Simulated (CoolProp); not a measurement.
CF3OCH3 (HFE-143m) along the isotherm 420 K: density (kg/m³) from the reference equation and from simpler models built on Tc = 377.9 K, pc = 36.45 bar, ω = 0.289; each cubic takes its own stable root.

Model: reference Helmholtz-energy equation of state, Akasaka 2012, in CoolProp.

```json
[
 {"p (bar)": "4.56", "phase": "gas", "reference": "13.50"},
 {"p (bar)": "9.11", "phase": "gas", "reference": "27.92"},
 {"p (bar)": "13.7", "phase": "gas", "reference": "43.60"},
 {"p (bar)": "18.2", "phase": "gas", "reference": "60.26"},
 {"p (bar)": "22.8", "phase": "gas", "reference": "78.89"},
 {"p (bar)": "27.3", "phase": "gas", "reference": "99.01"},
 {"p (bar)": "31.9", "phase": "gas", "reference": "121.9"},
 {"p (bar)": "36.4", "phase": "gas", "reference": "147.3"},
 {"p (bar)": "41", "phase": "supercritical", "reference": "177.1"},
 {"p (bar)": "45.6", "phase": "supercritical", "reference": "211.7"},
 {"p (bar)": "50.1", "phase": "supercritical", "reference": "251.6"},
 {"p (bar)": "54.7", "phase": "supercritical", "reference": "299.2"}
]
```

How far does each simpler model (Soave-Redlich-Kwong, Peng-Robinson) lie from the reference over these 12 states: mean and median of the absolute difference, and the worst?


- Soave-Redlich-Kwong: mean 3.4 %, median 2.5 %, worst -9.7 % at 420 K and 54.7 bar
- Peng-Robinson: mean 1.0 %, median 0.5 %, worst -4.4 % at 420 K and 54.7 bar
